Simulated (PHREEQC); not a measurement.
**Arsenic or selenium liquor**

Solution (90 °C): 0.0028 mol H3AsO3 and 0.0046 mol NaHCO3 per kg of water. Closed to the air; pH follows from the charge balance.

Equilibrium calculation in PHREEQC: ion-association model, wateq4f.dat.

Each row changes one thing in this solution. No solid was allowed to form.

```json
[
 {"case": "as made", "pH": "7.39", "ionic strength (mol/kgw)": "0.00459", "H3AsO3 (mol/kgw)": "0.00246", "H2AsO3- (mol/kgw)": "0.000343", "H4AsO3+ (mol/kgw)": "5.33e-11", "SI of Arsenolite (As2O3)": "-4.78"},
 {"case": "temperature from 90 to 55 °C", "pH": "7.55", "ionic strength (mol/kgw)": "0.00460", "H3AsO3 (mol/kgw)": "0.00260", "H2AsO3- (mol/kgw)": "0.000198", "H4AsO3+ (mol/kgw)": "3.88e-11", "SI of Arsenolite (As2O3)": "-4.27"},
 {"case": "NaHCO3 left out", "pH": "5.42", "ionic strength (mol/kgw)": "3.86e-6", "H3AsO3 (mol/kgw)": "0.00280", "H2AsO3- (mol/kgw)": "3.77e-6", "H4AsO3+ (mol/kgw)": "5.35e-9", "SI of Arsenolite (As2O3)": "-4.67"},
 {"case": "temperature from 90 to 5 °C", "pH": "8.05", "ionic strength (mol/kgw)": "0.00461", "H3AsO3 (mol/kgw)": "0.00270", "H2AsO3- (mol/kgw)": "0.000104", "H4AsO3+ (mol/kgw)": "1.28e-11", "SI of Arsenolite (As2O3)": "-3.38"},
 {"case": "8e-05 mol/kgw CO2 added", "pH": "7.35", "ionic strength (mol/kgw)": "0.00459", "H3AsO3 (mol/kgw)": "0.00249", "H2AsO3- (mol/kgw)": "0.000312", "H4AsO3+ (mol/kgw)": "6.02e-11", "SI of Arsenolite (As2O3)": "-4.77"},
 {"case": "NaHCO3 from 0.0046 to 0.0023 mol/kgw", "pH": "7.25", "ionic strength (mol/kgw)": "0.00230", "H3AsO3 (mol/kgw)": "0.00255", "H2AsO3- (mol/kgw)": "0.000248", "H4AsO3+ (mol/kgw)": "7.62e-11", "SI of Arsenolite (As2O3)": "-4.75"},
 {"case": "diluted 2-fold with water", "pH": "7.40", "ionic strength (mol/kgw)": "0.00230", "H3AsO3 (mol/kgw)": "0.00123", "H2AsO3- (mol/kgw)": "0.000171", "H4AsO3+ (mol/kgw)": "2.57e-11", "SI of Arsenolite (As2O3)": "-5.38"}
]
```

Away from 25 °C the constants follow the database's enthalpies or fits; those with neither stay at their 25 °C values.
